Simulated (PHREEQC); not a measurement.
# Acid mine or pickling water: an equilibrium model

A made-up water analysis in mmol/kgw, 20 °C, pH 3.38, pe 10.1: Na 0.826; K 0.00639; Ca 1.17; Mg 1.03; Cl 0.627; S(6) 2.7; Mn(2) 0.00237; Sr 0.00409; Al 0.0225; B 0.00543.

Na is adjusted to close the charge balance.
Valence states are taken as typed.

Computed with PHREEQC (ion-association model, phreeqc.dat).

Each row changes one thing in this solution. Precipitation was switched off in this run.

```csv
case,ionic strength (mol/kgw),AlOH+2 (mol/kgw),KSO4- (mol/kgw),Al(OH)2+ (mol/kgw),SI of Gypsum (CaSO4:2H2O),SI of Celestite (SrSO4)
as made,0.00933,7.61e-8,6.19e-8,6.84e-10,-1.41,-1.82
K from 0.00639 to 0.00319 mmol/kgw,0.00933,7.61e-8,3.09e-8,6.84e-10,-1.41,-1.82
temperature from 20 to 25 °C at the same typed pH,0.00923,1.02e-7,(withheld),(withheld),-1.41,-1.80
```

Q: Complete the blanks.

A: 
- temperature from 20 to 25 °C at the same typed pH, KSO4- (mol/kgw): 6.66e-8
- temperature from 20 to 25 °C at the same typed pH, Al(OH)2+ (mol/kgw): 1.43e-9
